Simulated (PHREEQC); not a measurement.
PHREEQC input (ion-association model, phreeqc.dat):

```
SOLUTION 1
  temp 55
  units mmol/kgw
  pH 7 charge
  N(5) 2.2
  Cu(2) 1.1
  Cl 0.096
  S(6) 0.06
  Na 0.12
END
```

Output (species under 1e-10 mol/kgw left out):

```
Initial solution 1.

-----------------------------Solution composition------------------------------

	Elements           Molality       Moles

	Cl                9.600e-05   9.600e-05
	Cu(2)             1.100e-03   1.100e-03
	N(5)              2.200e-03   2.200e-03
	Na                1.200e-04   1.200e-04
	S(6)              6.000e-05   6.000e-05

----------------------------Description of solution----------------------------

                                       pH  =   4.047      Charge balance
                                       pe  =   4.000
    Specific Conductance (µS/cm,  55°C)  = 549
                        Density (g/cm³)  =   0.98586
                               Volume (L)  =   1.01456
                        Activity of water  =   1.000
                 Ionic strength (mol/kgw)  =   3.540e-03
                       Mass of water (kg)  =   1.000e+00
                 Total alkalinity (eq/kg)  =  -9.600e-05
                       Temperature (°C)  =  55.00
                  Electrical balance (eq)  =   2.020e-15
 Percent error, 100*(Cat-|An|)/(Cat+|An|)  =   0.00
                               Iterations  =   9
                                  Total H  = 1.110125e+02
                                  Total O  = 5.551306e+01

----------------------------Distribution of species----------------------------

                                               Log       Log       Log    mole V
   Species          Molality    Activity  Molality  Activity     Gamma  cm³/mol

   H+              9.550e-05   8.969e-05    -4.020    -4.047    -0.027      0.00
   OH-             8.745e-10   8.161e-10    -9.058    -9.088    -0.030     -3.82
   H2O             5.551e+01   9.999e-01     1.744    -0.000     0.000     18.28
Cl            9.600e-05
   Cl-             9.519e-05   8.885e-05    -4.021    -4.051    -0.030     18.19
   CuCl+           8.146e-07   7.607e-07    -6.089    -6.119    -0.030     -4.75
Cu(2)         1.100e-03
   Cu+2            1.091e-03   8.373e-04    -2.962    -3.077    -0.115    -27.16
   CuSO4           8.057e-06   8.063e-06    -5.094    -5.093     0.000     15.70
   CuCl+           8.146e-07   7.607e-07    -6.089    -6.119    -0.030     -4.75
   CuOH+           9.998e-08   9.335e-08    -7.000    -7.030    -0.030     (0)
   Cu2(OH)2+2      7.510e-08   5.710e-08    -7.124    -7.243    -0.119     (0)
   Cu(OH)2         2.173e-09   2.174e-09    -8.663    -8.663     0.000     (0)
N(5)          2.200e-03
   NO3-            2.200e-03   2.052e-03    -2.658    -2.688    -0.030     31.42
Na            1.200e-04
   Na+             1.200e-04   1.121e-04    -3.921    -3.950    -0.029     -0.36
   NaSO4-          2.790e-08   2.609e-08    -7.554    -7.583    -0.029     12.14
S(6)          6.000e-05
   SO4-2           5.116e-05   3.907e-05    -4.291    -4.408    -0.117     16.21
   CuSO4           8.057e-06   8.063e-06    -5.094    -5.093     0.000     15.70
   HSO4-           7.528e-07   7.029e-07    -6.123    -6.153    -0.030     41.37
   NaSO4-          2.790e-08   2.609e-08    -7.554    -7.583    -0.029     12.14

------------------------------Saturation indices-------------------------------

  Phase               SI** log IAP   log K(328 K,   1 atm)

  H2(g)           -16.22    -19.36   -3.14  H2
  H2O(g)           -0.81     -0.00    0.81  H2O
  Halite           -9.59     -8.00    1.59  NaCl
  O2(g)           -41.81    -44.86   -3.05  O2

**For a gas, SI = log10(fugacity). Fugacity = pressure * phi / 1 atm.
  For ideal gases, phi = 1.
```

Precipitation was switched off in this run. Away from 25 °C the constants follow the database's enthalpies or fits; those with neither stay at their 25 °C values. Rows of some solids may be left out of the saturation table. The pe isn't typed and stays at its default of 4, so the indices of metals, sulfur and redox gases mean little. Solids whose constants lack an enthalpy keep their 25 °C log K in the table.
